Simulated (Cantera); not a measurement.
Source: NASA polynomial tables (part measured, part estimated), evaluated in Cantera. Values are per mole of reaction as written; species without (g) are pure solids or liquids, kept so even where they would boil at 1 bar.

OH(g) + Hg(g) → HgO + H(g)

```tsv
T (K)	ΔH° (kJ)	ΔS° (J/K)	ΔG° (kJ)	log10 K
300	26.5	-173.6	78.6	-13.68
498	30.2	-164.4	112.1	-11.75
548	31.3	-162.2	120.2	-11.46
598	32.5	-160.1	128.3	-11.20
648	?	?	?	?
698	?	?	?	?
748	36.4	-154.3	151.9	-10.60
798	37.8	-152.6	159.5	-10.44
```

Task: What belongs in the gaps?

Result: 
- 648, ΔH° (kJ): 33.8
- 648, ΔS° (J/K): -158.1
- 648, ΔG° (kJ): 136.2
- 648, log10 K: -10.98
- 698, ΔH° (kJ): 35.1
- 698, ΔS° (J/K): -156.2
- 698, ΔG° (kJ): 144.1
- 698, log10 K: -10.78
